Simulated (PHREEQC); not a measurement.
Part of a PHREEQC output (ion-association model, wateq4f.dat) (species under 1e-09 mol/kgw left out):

```
Initial solution 1.

-----------------------------Solution composition------------------------------

	Elements           Molality       Moles

	K                 6.600e-01   6.600e-01
	Na                1.180e-02   1.180e-02
	P                 2.100e-01   2.100e-01
	Si                5.900e-03   5.900e-03

----------------------------Description of solution----------------------------

                                       pH  =  12.605      Charge balance
                                       pe  =   4.000
                        Activity of water  =   0.984
                 Ionic strength (mol/kgw)  =   1.271e+00
                       Mass of water (kg)  =   1.000e+00
                 Total alkalinity (eq/kg)  =   4.618e-01
                       Temperature (°C)  =  20.00
                  Electrical balance (eq)  =  -9.104e-15
 Percent error, 100*(Cat-|An|)/(Cat+|An|)  =  -0.00
                               Iterations  =  12
                                  Total H  = 1.110896e+02
                                  Total O  = 5.641752e+01

----------------------------Distribution of species----------------------------

                                               Log       Log       Log    mole V
   Species          Molality    Activity  Molality  Activity     Gamma  cm³/mol

   OH-             4.770e-02   2.691e-02    -1.321    -1.570    -0.249     (0)
   H2O             5.551e+01   9.841e-01     1.744    -0.007     0.000     18.05
K             6.600e-01
   K+              6.578e-01   3.877e-01    -0.182    -0.412    -0.230     (0)
   KHPO4-          2.205e-03   1.423e-03    -2.657    -2.847    -0.190     (0)
Na            1.180e-02
   Na+             1.175e-02   8.616e-03    -1.930    -2.065    -0.135     (0)
   NaHPO4-         4.901e-05   3.162e-05    -4.310    -4.500    -0.190     (0)
P             2.100e-01
   PO4-3           1.958e-01   3.087e-03    -0.708    -2.511    -1.802     (0)
   HPO4-2          1.190e-02   1.882e-03    -1.924    -2.725    -0.801     (0)
   KHPO4-          2.205e-03   1.423e-03    -2.657    -2.847    -0.190     (0)
   NaHPO4-         4.901e-05   3.162e-05    -4.310    -4.500    -0.190     (0)
   H2PO4-          1.200e-08   7.744e-09    -7.921    -8.111    -0.190     (0)
Si            5.900e-03
   H3SiO4-         3.540e-03   2.084e-03    -2.451    -2.681    -0.230     (0)
   H2SiO4-2        2.357e-03   4.082e-04    -2.628    -3.389    -0.762     (0)
   H4SiO4          3.134e-06   4.200e-06    -5.504    -5.377     0.127     (0)

------------------------------Saturation indices-------------------------------

  Phase               SI** log IAP   log K(293 K,   1 atm)

  Chalcedony       -1.75     -5.36   -3.61  SiO2
  Cristobalite     -1.71     -5.36   -3.66  SiO2
  H2(g)           -33.21    -36.34   -3.13  H2
  H2O(g)           -1.65     -0.01    1.64  H2O
  O2(g)           -18.50    -21.36   -2.85  O2
  Quartz           -1.31     -5.36   -4.06  SiO2
  Silicagel        -2.29     -5.36   -3.07  SiO2
  SiO2(a)          -2.61     -5.36   -2.75  SiO2

**For a gas, SI = log10(fugacity). Fugacity = pressure * phi / 1 atm.
  For ideal gases, phi = 1.
```

**Question.** What share of the Si does its main species hold, and what mean charge does dissolved Si carry?

**Answer.** H3SiO4- holds 60 % of the Si; over all its species the charge per Si is -1.40.

This is a speciation only: nothing precipitates in the calculation. Caution: at this ionic strength the ion-association model is outside its range; a Pitzer model would be the better tool where its parameters exist. Species that the database lacks are ignored. H3PO4, which wateq4f.dat lacks, is added to it with the constant of phreeqc.dat. Rows of some solids may be left out of the saturation table. The pe isn't typed and stays at its default of 4, so the indices of metals, sulfur and redox gases mean little.
